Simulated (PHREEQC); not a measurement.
Solution (60 °C): 42 mmol/kgw Na3PO4, 0.12 mmol/kgw H2SiF6 and 0.28 mmol/kgw Na2HPO4. Closed to the air; pH follows from the charge balance.

All values are PHREEQC results (ion-association model, phreeqc.dat), not measurements.

Problem. Give the saturation index SI = log(IAP/K) of Chalcedony (SiO2), Quartz (SiO2), SiO2(a) (SiO2), before anything precipitates. Which could form?

Solution. Chalcedony -2.75; Quartz -2.42; SiO2(a) -3.48. All of them are undersaturated. (pH 11.20.)

At this temperature some constants are extrapolated from 25 °C, and those without enthalpy data are left unchanged. SiF6-2 is the database's only silicon fluoride.

A positive SI says that a solid can form, not how fast.
